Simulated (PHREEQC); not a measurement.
PHREEQC input (ion-association model, phreeqc.dat):

```
SOLUTION 1
  temp 25
  units mg/L
  pH 2.57
  pe 8.2
  Na 153
  K 5.99
  Ca 323
  Mg 15.8
  Cl 242
  S(6) 1060 as SO4
  B 0.0413
  O(0) 8.32
  Al 0.269
  N(5) 26.1 as NO3
  Pb 13.6
END
```

Output:

```
Initial solution 1.

-----------------------------Solution composition------------------------------

	Elements           Molality       Moles

	Al                9.988e-06   9.988e-06
	B                 3.828e-06   3.828e-06
	Ca                8.074e-03   8.074e-03
	Cl                6.839e-03   6.839e-03
	K                 1.535e-04   1.535e-04
	Mg                6.511e-04   6.511e-04
	N(5)              4.217e-04   4.217e-04
	Na                6.667e-03   6.667e-03
	O(0)              5.210e-04   5.210e-04
	Pb                6.576e-05   6.576e-05
	S(6)              1.105e-02   1.105e-02

----------------------------Description of solution----------------------------

                                       pH  =   2.570
                                       pe  =   8.200
    Specific Conductance (µS/cm,  25°C)  = 3338
                        Density (g/cm³)  =   0.99869
                               Volume (L)  =   1.00317
                        Activity of water  =   0.999
                 Ionic strength (mol/kgw)  =   3.710e-02
                       Mass of water (kg)  =   1.000e+00
                 Total alkalinity (eq/kg)  =  -4.318e-03
                       Temperature (°C)  =  25.00
                  Electrical balance (eq)  =  -6.192e-04
 Percent error, 100*(Cat-|An|)/(Cat+|An|)  =  -1.34
                               Iterations  =   7
                                  Total H  = 1.110168e+02
                                  Total O  = 5.555223e+01

---------------------------------Redox couples---------------------------------

	Redox couple             pe  Eh (volts)

	O(-2)/O(0)          18.0550      1.0681

----------------------------Distribution of species----------------------------

                                               Log       Log       Log    mole V
   Species          Molality    Activity  Molality  Activity     Gamma  cm³/mol

   H+              3.109e-03   2.692e-03    -2.507    -2.570    -0.063      0.00
   OH-             4.523e-12   3.758e-12   -11.345   -11.425    -0.080     -3.92
   H2O             5.551e+01   9.994e-01     1.744    -0.000     0.000     18.07
Al            9.988e-06
   AlSO4+          7.244e-06   6.075e-06    -5.140    -5.216    -0.076     (0)
   Al+3            1.881e-06   5.142e-07    -5.726    -6.289    -0.563    -41.48
   Al(SO4)2-       8.559e-07   7.177e-07    -6.068    -6.144    -0.076     (0)
   AlOH+2          3.722e-09   1.896e-09    -8.429    -8.722    -0.293    -27.33
   AlHSO4+2        2.938e-09   1.450e-09    -8.532    -8.839    -0.307     (0)
   Al(OH)2+        6.532e-12   5.519e-12   -11.185   -11.258    -0.073     (0)
   Al(OH)3         2.994e-16   3.019e-16   -15.524   -15.520     0.004     (0)
   Al(OH)4-        2.520e-19   2.113e-19   -18.599   -18.675    -0.076     (0)
B             3.828e-06
   H3BO3           3.828e-06   3.860e-06    -5.417    -5.413     0.004     39.23
   H2BO3-          9.848e-13   8.254e-13   -12.007   -12.083    -0.077     (0)
Ca            8.074e-03
   Ca+2            6.011e-03   3.066e-03    -2.221    -2.513    -0.292    -17.69
   CaSO4           2.020e-03   2.037e-03    -2.695    -2.691     0.004      7.50
   CaHSO4+         4.300e-05   3.604e-05    -4.367    -4.443    -0.077     (0)
   CaOH+           2.254e-13   1.889e-13   -12.647   -12.724    -0.077     (0)
Cl            6.839e-03
   Cl-             6.835e-03   5.694e-03    -2.165    -2.245    -0.079     18.22
   PbCl+           3.978e-06   3.334e-06    -5.400    -5.477    -0.077      8.05
   PbCl2           2.983e-08   3.009e-08    -7.525    -7.522     0.004     34.97
   PbCl3-          1.624e-10   1.361e-10    -9.789    -9.866    -0.077     66.10
   PbCl4-2         7.517e-13   3.709e-13   -12.124   -12.431    -0.307    101.95
H(0)          4.049e-25
   H2              2.024e-25   2.042e-25   -24.694   -24.690     0.004     28.61
K             1.535e-04
   K+              1.496e-04   1.245e-04    -3.825    -3.905    -0.080      9.14
   KSO4-           3.868e-06   3.268e-06    -5.413    -5.486    -0.073     34.26
Mg            6.511e-04
   Mg+2            4.486e-04   2.332e-04    -3.348    -3.632    -0.284    -21.38
   MgSO4           2.025e-04   2.043e-04    -3.694    -3.690     0.004      5.84
   MgOH+           3.691e-13   3.144e-13   -12.433   -12.503    -0.070     (0)
N(5)          4.217e-04
   NO3-            4.216e-04   3.486e-04    -3.375    -3.458    -0.083     29.64
   PbNO3+          9.047e-08   7.582e-08    -7.043    -7.120    -0.077     (0)
Na            6.667e-03
   Na+             6.545e-03   5.507e-03    -2.184    -2.259    -0.075     -1.25
   NaSO4-          1.221e-04   1.031e-04    -3.913    -3.987    -0.073     15.16
   NaOH            2.052e-24   2.070e-24   -23.688   -23.684     0.004     (0)
O(0)          5.210e-04
   O2              2.605e-04   2.627e-04    -3.584    -3.581     0.004     30.40
Pb            6.576e-05
   PbSO4           3.063e-05   3.090e-05    -4.514    -4.510     0.004     (0)
   Pb+2            2.980e-05   1.470e-05    -4.526    -4.833    -0.307    -15.09
   PbCl+           3.978e-06   3.334e-06    -5.400    -5.477    -0.077      8.05
   Pb(SO4)2-2      1.228e-06   6.058e-07    -5.911    -6.218    -0.307     (0)
   PbNO3+          9.047e-08   7.582e-08    -7.043    -7.120    -0.077     (0)
   PbCl2           2.983e-08   3.009e-08    -7.525    -7.522     0.004     34.97
   PbCl3-          1.624e-10   1.361e-10    -9.789    -9.866    -0.077     66.10
   PbOH+           1.270e-10   1.065e-10    -9.896    -9.973    -0.077     (0)
   PbCl4-2         7.517e-13   3.709e-13   -12.124   -12.431    -0.307    101.95
   Pb2OH+3         1.718e-13   3.505e-14   -12.765   -13.455    -0.690     (0)
   Pb(OH)2         1.525e-17   1.538e-17   -16.817   -16.813     0.004     (0)
   Pb(OH)3-        7.823e-26   6.557e-26   -25.107   -25.183    -0.077     (0)
   Pb3(OH)4+2      1.615e-28   7.968e-29   -27.792   -28.099    -0.307     (0)
   Pb(OH)4-2       1.130e-34   5.577e-35   -33.947   -34.254    -0.307     (0)
S(6)          1.105e-02
   SO4-2           7.455e-03   3.736e-03    -2.128    -2.428    -0.300     15.12
   CaSO4           2.020e-03   2.037e-03    -2.695    -2.691     0.004      7.50
   HSO4-           1.167e-03   9.777e-04    -2.933    -3.010    -0.077     40.43
   MgSO4           2.025e-04   2.043e-04    -3.694    -3.690     0.004      5.84
   NaSO4-          1.221e-04   1.031e-04    -3.913    -3.987    -0.073     15.16
   CaHSO4+         4.300e-05   3.604e-05    -4.367    -4.443    -0.077     (0)
   PbSO4           3.063e-05   3.090e-05    -4.514    -4.510     0.004     (0)
   AlSO4+          7.244e-06   6.075e-06    -5.140    -5.216    -0.076     (0)
   KSO4-           3.868e-06   3.268e-06    -5.413    -5.486    -0.073     34.26
   Pb(SO4)2-2      1.228e-06   6.058e-07    -5.911    -6.218    -0.307     (0)
   Al(SO4)2-       8.559e-07   7.177e-07    -6.068    -6.144    -0.076     (0)
   AlHSO4+2        2.938e-09   1.450e-09    -8.532    -8.839    -0.307     (0)

------------------------------Saturation indices-------------------------------

  Phase               SI** log IAP   log K(298 K,   1 atm)

  Al(OH)3(a)       -9.38      1.42   10.80  Al(OH)3
  Alunite         -10.81    -12.21   -1.40  KAl3(SO4)2(OH)6
  Anglesite         0.53     -7.26   -7.79  PbSO4
  Gibbsite         -6.69      1.42    8.11  Al(OH)3
  Gypsum           -0.36     -4.94   -4.58  CaSO4:2H2O
  H2(g)           -21.59    -24.69   -3.10  H2
  H2O(g)           -1.50     -0.00    1.50  H2O
  Halite           -6.07     -4.50    1.57  NaCl
  O2(g)            -0.69     -3.58   -2.89  O2
  Pb(OH)2          -7.84      0.31    8.15  Pb(OH)2
  Sylvite          -7.05     -6.15    0.90  KCl

**For a gas, SI = log10(fugacity). Fugacity = pressure * phi / 1 atm.
  For ideal gases, phi = 1.
```

No solid was allowed to form. Saturation is exceeded, for instance for Anglesite; the values hold only as long as no solid forms. Species that the database lacks are ignored. Rows of some solids may be left out of the saturation table.
